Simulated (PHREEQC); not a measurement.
**Hard or scaling water: an equilibrium model**

Make-up at 25 °C: 0.0058 mol/kgw MgCl2, 7.4e-05 mol/kgw CO2 and 2.6e-07 mol/kgw H4SiO4. Closed to the air; pH follows from the charge balance.

Computed with PHREEQC (Pitzer model, pitzer.dat).

Question: Give the saturation index SI = log(IAP/K) of SiO2(a) (SiO2), Magnesite (MgCO3), before anything precipitates. Which could form?

Answer: SiO2(a) -3.92; Magnesite -4.97. All of them are undersaturated. (pH 5.25.)
